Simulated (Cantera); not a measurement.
# Reactions in the system Ba-F-N

Source: NASA polynomial tables (part measured, part estimated), evaluated in Cantera. Values are per mole of reaction as written; species without (g) are pure solids or liquids, kept so even where they would boil at 1 bar.

2 N(g) + 3 BaF₂ = 3 Ba + 2 NF₃(g)

```tsv
T (K)	ΔH° (kJ)	ΔS° (J/K)	ΔG° (kJ)	log10 K
1100	2403.2	73.9	2321.9	-110.26
1150	2397.8	69.1	2318.3	-105.30
1200	2391.3	63.6	2315.0	-100.77
1250	2384.1	57.7	2312.0	-96.61
1300	2376.6	51.8	2309.2	-92.78
1350	2369.2	46.3	2306.8	-89.25
1400	2362.4	41.3	2304.6	-85.98
1450	2356.8	37.3	2302.6	-82.95
```
